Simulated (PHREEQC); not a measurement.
PHREEQC input (ion-association model, wateq4f.dat):

```
SOLUTION_MASTER_SPECIES
  An  An-  0  An  62.0  # stands for a non-complexing anion
SOLUTION_SPECIES
  An- = An-
    -log_k 0
    -gamma 3.0 0
PHASES
  Fix_H+
    H+ = H+
    -log_k 0
SOLUTION 1
  temp 25
  units mmol/kgw
  pH 7 charge
  Cl 8.236
  Cd 0.018
  Mg 4.1
  Na 5
  An 5
END
SELECTED_OUTPUT 1
  -reset false
  -pH true
  -pe true
  -ionic_strength true
  -water true
  -totals Cd Cl Mg Na
  -molalities Hfo_wOH Hfo_wOH2+ Hfo_wO- Hfo_sOH Hfo_sOH2+ Hfo_sO- Hfo_wOMg+ Hfo_sOCd+ Hfo_wOCd+
  -saturation_indices Brucite Cd(OH)2 CdOHCl Halite
USER_PUNCH 1
  -headings sigma psi
  10 PUNCH EDL("sigma", "Hfo"), EDL("psi", "Hfo")
PRINT
  -reset false
USE solution 1
SURFACE 1
  Hfo_wOH 0.00247191 600 1.1
  Hfo_sOH 6.17978e-05
EQUILIBRIUM_PHASES 1
  Fix_H+ -3 HAn 10
    -force_equality true
  O2(g) -0.68 10
END
# ... the last block is repeated for the other 12 points of pH, with NaOH or the acid as the point needs
```

Selected output (columns that matter, 13 of 13 rows; pH added in front):

```
pH	mu	Cd	Cl	Mg	Na	m_Hfo_wOH	m_Hfo_wOH2+	m_Hfo_wO-	si_Brucite	si_Cd(OH)2	si_CdOHCl	si_Halite	sigma	psi
3	0.01963	1.8e-05	0.008236	0.0041	0.005	0.00020001	0.0022715	4.0345e-07	-13.452	-12.799	-7.8149	-6.0877	0.34034	0.19135
3.5	0.018726	1.7999e-05	0.008236	0.0041	0.005	0.00045895	0.0020106	2.4e-06	-12.448	-11.796	-7.3106	-6.0854	0.30094	0.18625
4	0.018295	1.7995e-05	0.008236	0.0041	0.005	0.00081341	0.0016493	9.1899e-06	-11.446	-10.795	-6.8086	-6.0843	0.24578	0.17646
4.5	0.018018	1.7965e-05	0.008236	0.0041	0.005	0.0011729	0.0012743	2.4733e-05	-10.444	-9.7945	-6.308	-6.0835	0.18725	0.16292
5	0.017815	1.7741e-05	0.008236	0.0041	0.005	0.0014668	0.00095339	5.1697e-05	-9.4434	-8.7993	-5.8124	-6.083	0.13515	0.14654
5.5	0.01766	1.6267e-05	0.008236	0.0040998	0.005	0.001671	0.00071059	9.0023e-05	-8.4427	-7.8364	-5.3493	-6.0825	0.093221	0.12786
6	0.017531	1.0383e-05	0.008236	0.0040983	0.005	0.0017939	0.00053954	0.00013663	-7.4422	-7.031	-5.0436	-6.082	0.06157	0.10718
6.5	0.0174	3.0035e-06	0.008236	0.0040865	0.005	0.0018512	0.00041984	0.000187	-6.4428	-6.5694	-5.0817	-6.0816	0.038862	0.084852
7	0.017158	4.9566e-07	0.008236	0.0040044	0.0050614	0.0018221	0.00030234	0.00025155	-5.4505	-6.3514	-5.3633	-6.0755	0.024098	0.063301
7.5	0.016888	1.0313e-07	0.0082359	0.003712	0.0056919	0.00154	0.000132	0.00041156	-4.4821	-6.0337	-5.5452	-6.0238	0.017603	0.050692
8	0.016499	3.7836e-08	0.0082358	0.0033172	0.0064946	0.000955	2.9671e-05	0.00070418	-3.5291	-5.4722	-5.4832	-5.9654	0.015868	0.047188
8.5	0.016211	2.1637e-08	0.0082357	0.0030264	0.0070846	0.00043208	4.4478e-06	0.00096159	-2.5677	-4.7279	-5.2384	-5.9268	0.015228	0.045989
9	0.016071	1.799e-08	0.0082356	0.0028828	0.0073863	0.00015907	5.294e-07	0.001095	-1.5888	-3.8496	-4.86	-5.9083	0.014928	0.045421
```

The oxide is taken as insoluble; below pH 4 it would dissolve.
